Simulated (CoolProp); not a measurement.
50 sccm (0 °C, 1 atm) of nitrogen bubbles through liquid n-dodecane at 367 K and leaves saturated at a total pressure of 0.0442 MPa (ideal gas phase). Each further row changes one setting.

Values from CoolProp's reference Helmholtz-energy equation of state, Lemmon 2004. It is a short technical equation, of lower accuracy than the large ones.

| case | vapour pressure (kPa) | mole fraction of vapour | delivery (mg/min) | delivery (sccm) | change of delivery for a bath 1 K warmer (%) |
|---|---|---|---|---|---|
| as stated | 1.51 | 0.0341 | 13.4 | 1.76 | (withheld) |
| bath temperature 372 K | (withheld) | (withheld) | (withheld) | (withheld) | 5.1 |
| total pressure 0.0884 MPa | 1.51 | 0.0170 | (withheld) | (withheld) | 5.1 |

Task: What belongs in the gaps?

Result: 
- as stated, change of delivery for a bath 1 K warmer (%): 5.2
- bath temperature 372 K, vapour pressure (kPa): 1.92
- bath temperature 372 K, mole fraction of vapour: 0.0434
- bath temperature 372 K, delivery (mg/min): 17.2
- bath temperature 372 K, delivery (sccm): 2.27
- total pressure 0.0884 MPa, delivery (mg/min): 6.58
- total pressure 0.0884 MPa, delivery (sccm): 0.866
